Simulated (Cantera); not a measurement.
Source: NASA polynomial tables (part measured, part estimated), evaluated in Cantera. Values are per mole of reaction as written; species without (g) are pure solids or liquids, kept so even where they would boil at 1 bar.

Task: Between 475 and 1000 K, where is each reaction favourable under standard conditions?
- Cl₂(g) + MgO ⇌ MgCl₂(g) + O(g)

Result: 
- Cl₂(g) + MgO ⇌ MgCl₂(g) + O(g): ΔG° is 368 kJ at 475 K and 269 kJ at 1000 K; it stays positive (K < 1). ΔH° is 457 kJ and ΔS° 188 J/K at 1000 K.
